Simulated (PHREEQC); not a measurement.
PHREEQC input (ion-association model, phreeqc.dat):

```
SOLUTION 1
  temp 25
  pressure 50
  units mmol/kgw
  pH 7 charge
  Cl 1.1
  S(6) 0.316
  Al 0.174
  Mn(2) 0.055
END
```

Output:

```
Initial solution 1.

-----------------------------Solution composition------------------------------

	Elements           Molality       Moles

	Al                1.740e-04   1.740e-04
	Cl                1.100e-03   1.100e-03
	Mn(2)             5.500e-05   5.500e-05
	S(6)              3.160e-04   3.160e-04

----------------------------Description of solution----------------------------

                                       pH  =   2.987      Charge balance
                                       pe  =   4.000
    Specific Conductance (µS/cm,  25°C)  = 509
                        Density (g/cm³)  =   0.99931
                               Volume (L)  =   1.00077
                        Activity of water  =   1.000
                 Ionic strength (mol/kgw)  =   2.277e-03
                       Mass of water (kg)  =   1.000e+00
                 Total alkalinity (eq/kg)  =  -1.100e-03
                       Temperature (°C)  =  25.00
                           Pressure (atm)  = 50.00
                  Electrical balance (eq)  =   7.589e-19
 Percent error, 100*(Cat-|An|)/(Cat+|An|)  =   0.00
                               Iterations  =  11
                                  Total H  = 1.110135e+02
                                  Total O  = 5.550748e+01

----------------------------Distribution of species----------------------------

                                               Log       Log       Log    mole V
   Species          Molality    Activity  Molality  Activity     Gamma  cm³/mol

   H+              1.081e-03   1.029e-03    -2.966    -2.987    -0.021      0.00
   OH-             1.083e-11   1.027e-11   -10.965   -10.988    -0.023     -3.91
   H2O             5.551e+01   1.000e+00     1.744    -0.000     0.000     18.03
Al            1.740e-04
   Al+3            1.231e-04   7.920e-05    -3.910    -4.101    -0.191    -41.49
   AlSO4+          4.963e-05   4.710e-05    -4.304    -4.327    -0.023     (0)
   AlOH+2          9.463e-07   7.700e-07    -6.024    -6.113    -0.090    -27.22
   Al(SO4)2-       3.207e-07   3.044e-07    -6.494    -6.517    -0.023     (0)
   Al(OH)2+        6.060e-09   5.756e-09    -8.218    -8.240    -0.022     (0)
   AlHSO4+2        5.305e-09   4.299e-09    -8.275    -8.367    -0.091     (0)
   Al(OH)3         8.537e-13   8.541e-13   -12.069   -12.068     0.000     (0)
   Al(OH)4-        1.708e-15   1.621e-15   -14.767   -14.790    -0.023     (0)
Cl            1.100e-03
   Cl-             1.100e-03   1.043e-03    -2.959    -2.982    -0.023     18.12
   MnCl+           1.949e-07   1.851e-07    -6.710    -6.733    -0.023     -2.81
   MnCl2           7.314e-11   7.318e-11   -10.136   -10.136     0.000     85.89
   MnCl3-          2.500e-14   2.374e-14   -13.602   -13.625    -0.023     43.44
H(0)          1.416e-17
   H2              7.080e-18   7.084e-18   -17.150   -17.150     0.000     28.58
Mn(2)         5.500e-05
   Mn+2            5.336e-05   4.349e-05    -4.273    -4.362    -0.089    -20.27
   MnSO4           1.449e-06   1.450e-06    -5.839    -5.839     0.000     22.71
   MnCl+           1.949e-07   1.851e-07    -6.710    -6.733    -0.023     -2.81
   MnCl2           7.314e-11   7.318e-11   -10.136   -10.136     0.000     85.89
   MnOH+           1.139e-12   1.081e-12   -11.944   -11.966    -0.023     (0)
   MnCl3-          2.500e-14   2.374e-14   -13.602   -13.625    -0.023     43.44
   Mn(OH)3-        7.121e-31   6.762e-31   -30.147   -30.170    -0.023     (0)
O(0)          0.000e+00
   O2              0.000e+00   0.000e+00   -58.126   -58.125     0.000     30.33
S(6)          3.160e-04
   SO4-2           2.444e-04   1.986e-04    -3.612    -3.702    -0.090     14.35
   AlSO4+          4.963e-05   4.710e-05    -4.304    -4.327    -0.023     (0)
   HSO4-           1.989e-05   1.887e-05    -4.701    -4.724    -0.023     40.18
   MnSO4           1.449e-06   1.450e-06    -5.839    -5.839     0.000     22.71
   Al(SO4)2-       3.207e-07   3.044e-07    -6.494    -6.517    -0.023     (0)
   AlHSO4+2        5.305e-09   4.299e-09    -8.275    -8.367    -0.091     (0)

------------------------------Saturation indices-------------------------------

  Phase               SI** log IAP   log K(298 K,  50 atm)

  Al(OH)3(a)       -5.93      4.86   10.79  Al(OH)3
  Gibbsite         -3.27      4.86    8.13  Al(OH)3
  H2(g)           -14.02    -17.15   -3.13  H2
  H2O(g)           -1.49     -0.00    1.49  H2O
  Hausmannite     -42.21     18.81   61.02  Mn3O4
  Manganite       -16.73      8.60   25.33  MnOOH
  O2(g)           -55.21    -58.13   -2.92  O2
  Pyrochroite     -13.57      1.61   15.19  Mn(OH)2
  Pyrolusite      -25.76     15.59   41.35  MnO2:H2O

**For a gas, SI = log10(fugacity). Fugacity = pressure * phi / 1 atm.
  For ideal gases, phi = 1.
```

No solid was allowed to form. Under pressure, the constants of complexes without a molar volume in the database are unreliable. Rows of some solids may be left out of the saturation table. The pe isn't typed and stays at its default of 4, so the indices of metals, sulfur and redox gases mean little. Solids without a molar volume get a wrong pressure term in the table.
